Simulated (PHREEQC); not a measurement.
PHREEQC input (ion-association model, phreeqc.dat):

```
SOLUTION 1
  temp 25
  units mmol/kgw
  pH 7 charge
  Na 57
END
USE solution 1
INCREMENTAL_REACTIONS true
KINETICS 1
  Pyrite
    -m0 0.017
    -parms 0.9 0.67 0.5 -0.11
  -steps 20000 11700 18500 29400 46400 74000 117000 185000 294000 464000 740000 1.17e+06 1.85e+06 2.94e+06 4.64e+06 7.4e+06
  -cvode true
EQUILIBRIUM_PHASES 1
  O2(g) -0.68 10
SELECTED_OUTPUT 1
  -reset false
  -pH true
  -pe true
  -ionic_strength true
  -water true
  -kinetic_reactants Pyrite
  -totals Fe Na S Fe(2) Fe(3) S(-2) S(6)
  -molalities H+ Na+ Fe+2 SO4-2 OH- O2 HSO4- S-2 HS- H2S
    NaOH NaSO4- FeOH+ Fe(OH)3- FeSO4 FeHSO4+ Fe(HS)2 Fe(HS)3- Fe+3 FeOH+2
    Fe(OH)2+ Fe(OH)3 Fe(OH)4- Fe(OH)2 Fe2(OH)2+4 Fe3(OH)4+5 FeSO4+ FeHSO4+2 Fe(SO4)2-
  -saturation_indices Pyrite Fe(OH)3(a)
PRINT
  -reset false
END
```

Selected output (columns that matter, 16 of 16 rows; time (s) added in front):

```
time (s)	pH	mu	Fe	Na	S	m_Na+	m_SO4-2	m_OH-	m_NaSO4-	m_Fe(OH)4-	si_Pyrite	si_Fe(OH)3(a)	k_Pyrite	dk_Pyrite
20000	12.656	0.057011	6.8648e-06	0.057	1.373e-05	0.056998	1.2189e-05	0.056966	1.5404e-06	6.8634e-06	-268.06	-1.1948	0.016993	-6.8648e-06
31700	12.655	0.057017	1.088e-05	0.057	2.1759e-05	0.056998	1.9318e-05	0.056946	2.4411e-06	1.0877e-05	-267.46	-0.9947	0.016989	-4.0148e-06
50200	12.655	0.057027	1.7226e-05	0.057	3.4452e-05	0.056996	3.0587e-05	0.056914	3.8649e-06	1.7223e-05	-266.86	-0.7949	0.016983	-6.3466e-06
79600	12.655	0.057042	2.7308e-05	0.057	5.4616e-05	0.056994	4.849e-05	0.056863	6.1262e-06	2.7302e-05	-266.26	-0.5944	0.016973	-1.0082e-05
126000	12.654	0.057067	4.3209e-05	0.057	8.6418e-05	0.05699	7.6726e-05	0.056784	9.6918e-06	4.32e-05	-265.66	-0.3945	0.016957	-1.5901e-05
200000	12.653	0.057106	6.8542e-05	0.057	0.00013708	0.056985	0.00012171	0.056657	1.537e-05	6.8529e-05	-265.05	-0.1931	0.016931	-2.5333e-05
317000	12.652	0.057168	0.00010853	0.057	0.00021706	0.056976	0.00019274	0.056457	2.4327e-05	0.00010851	-264.44	0.008	0.016891	-3.9989e-05
502000	12.649	0.057266	0.0001716	0.057	0.0003432	0.056961	0.00030476	0.056142	3.8438e-05	0.00017157	-263.84	0.2094	0.016828	-6.3068e-05
796000	12.645	0.057421	0.00027142	0.057	0.00054283	0.056939	0.0004821	0.055643	6.0732e-05	0.00027136	-263.22	0.4124	0.016729	-9.9818e-05
1.26e+06	12.639	0.057665	0.00042793	0.057	0.00085587	0.056904	0.00076027	0.05486	9.5596e-05	0.00042785	-262.59	0.6164	0.016572	-0.00015652
2e+06	12.629	0.058049	0.00067499	0.057	0.00135	0.056849	0.0011996	0.053625	0.00015039	0.00067485	-261.95	0.8242	0.016325	-0.00024706
3.17e+06	12.613	0.058648	0.0010592	0.056999	0.0021185	0.056764	0.0018834	0.051703	0.00023506	0.001059	-261.29	1.0358	0.015941	-0.00038426
5.02e+06	12.586	0.059573	0.0016511	0.056999	0.0033023	0.056635	0.0029381	0.048744	0.00036415	0.0016508	-260.58	1.2543	0.015349	-0.00059191
7.96e+06	12.543	0.060989	0.0025532	0.056999	0.0051064	0.056441	0.0045485	0.044233	0.00055788	0.0025525	-259.8	1.486	0.014447	-0.00090208
1.26e+07	12.471	0.063092	0.0038841	0.056998	0.0077682	0.056161	0.0069309	0.037579	0.0008373	0.003883	-258.9	1.7392	0.013116	-0.001331
2e+07	12.342	0.066121	0.0057857	0.056997	0.011571	0.055773	0.010348	0.028071	0.0012239	0.0057834	-257.75	2.0393	0.011214	-0.0019018
```

Along this series the solution becomes supersaturated in solids that the run did not let form, among them Fe(OH)3(a).
